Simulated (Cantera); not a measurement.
A closed system holds: 1 mol SiC, 0.029 mol CO2, 6 mol N2.

Cantera equilibrium calculation (NASA polynomials, part measured and part estimated; ideal gas, pure solids and liquids). Candidate condensed phases: C, Si, SiC, SiO2, Si2N2O, Si3N4; 34 gas species. Mutual solubility and eutectic melting of coexisting phases are not modelled. The numbers say what is thermodynamically allowed, not how fast it happens.

Stable condensed phases, one row left out:

```
T in °C \ P in Pa
            0.10       1      10     100    1000   10000  100000 1000000
   1677        A       B       B       C       C       C       D       E
   1652        A       B       B       C       C       C       F       E
   1627        A       B       B       C       C       C       F       E
   1602        A       B       C       C       C       C       F       E
   1577        A       B       C       C       C       C       F       E
   1527        B       B       C       C       C       F       F       E
   1502        B       B       C       C       C       F       F       E
   1477        B       C       C       C       C       F       G       E
   1452        B       C       C       C       C       F       G       E
   1427        B       C       C       C       C       F       E       E
   1402        B       C       C       C       C       F       E       E
```

A: C; B: C + SiC; C: SiC; D: SiC + Si3N4; E: C + Si2N2O + Si3N4; F: SiC + Si2N2O; G: C + SiC + Si2N2O.

Question: Give the row for 1552 °C.

Answer: 0.10: C + SiC; 1: C + SiC; 10: SiC; 100: SiC; 1000: SiC; 10000: SiC; 100000: SiC + Si2N2O; 1000000: C + Si2N2O + Si3N4.
